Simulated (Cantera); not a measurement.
## Reactions in the system Cr-H-O

Standard-state values (1 bar) from the NASA 1993 polynomials, evaluated with Cantera. Values are per mole of reaction as written; species without (g) are pure solids or liquids, kept so even where they would boil at 1 bar.

4 Cr + 3 O₂(g) → 2 Cr₂O₃

```tsv
T (K)	ΔH° (kJ)	ΔS° (J/K)	ΔG° (kJ)	log10 K
1448	-2243.2	-504.2	-1513.1	54.58
1523	-2243.8	-504.6	-1475.3	50.60
1598	-2244.8	-505.3	-1437.4	46.99
1673	-2246.3	-506.1	-1399.5	43.69
1748	-2248.1	-507.2	-1361.5	40.68
1823	-2250.4	-508.5	-1323.4	37.92
1898	-2253.1	-509.9	-1285.2	35.37
1973	-2256.2	-511.6	-1246.9	33.01
2048	-2259.8	-513.3	-1208.5	30.82
```

3 H₂(g) + 4 CrO₃(g) → 2 Cr₂O₃ + 6 OH(g)

```csv
T (K),ΔH° (kJ),ΔS° (J/K),ΔG° (kJ),log10 K
1448,-814.9,-119.7,-641.6,23.14
1523,-811.8,-117.6,-632.7,21.70
1598,-808.6,-115.6,-624.0,20.40
1673,-805.3,-113.5,-615.4,19.21
1748,-801.8,-111.5,-606.9,18.14
1823,-798.2,-109.5,-598.6,17.15
1898,-794.5,-107.5,-590.5,16.25
1973,-790.6,-105.5,-582.5,15.42
2048,-786.6,-103.5,-574.7,14.66
```
